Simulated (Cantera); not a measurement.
# Cu + NH₃ + CO (metals in furnace atmospheres)

Charge: 1 mol Cu, 3.5 mol NH₃, 14 mol CO, at 475 °C and 7.50 Torr.

Equilibrium computed with Cantera from the NASA thermochemical tables; the gas is ideal and each condensed phase is pure. Candidate condensed phases: C, C₆H₆, C₇H₈, C₈H₁₈, Cu, CuO, Cu(OH)₂, Cu₂O, H₂O; 139 gas species. Rates play no part.

```
Property                                   Value
-------------------------------------  ---------
x(CO₂)                                     0.314
x(H₂)                                      0.278
x(CO)                                      0.229
x(N₂)                                      0.115
x(H₂O)                                    0.0612
x(CH₄)                                   0.00256
x(NH₃)                                   2.59e-6
n(C(graphite))                          5.68 mol
n(Cu(s))                                1.00 mol
gas amount                             15.24 mol
log10 activity of Cu(OH)₂(s) (absent)     -14.58
```
